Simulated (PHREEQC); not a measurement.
Model water analysis in mg/kgw, 25 °C, pH 6.82, pe 10.7:

```tsv
constituent	mg/kgw
Na	437
K	31.1
Ca	515
Mg	64.9
Cl	735
S(6) as SO4	1420
Alkalinity as HCO3	89.2
Zn	3.97
Sr	10.3
Cu(2)	10.1
B	6.56
N(5) as NO3	0.828
```

Valence states are taken as typed.

Model: ion-association model, wateq4f.dat, run in PHREEQC.

Q: Give the saturation index SI = log(IAP/K) of Tenorite (CuO), Antlerite (Cu3(OH)4SO4), Magnesite (MgCO3), Cu2(OH)3NO3 (Cu2(OH)3NO3), Nahcolite (NaHCO3), Zn(OH)2-e (Zn(OH)2), before anything precipitates. Which could form?

A: Tenorite +1.40; Antlerite +2.77; Magnesite -1.56; Cu2(OH)3NO3 -2.99; Nahcolite -4.28; Zn(OH)2-e -2.63. Supersaturated: Tenorite, Antlerite. (pH 6.82.)

The database's constant for dissolved Cu(OH)2 is higher than later reviews accept.
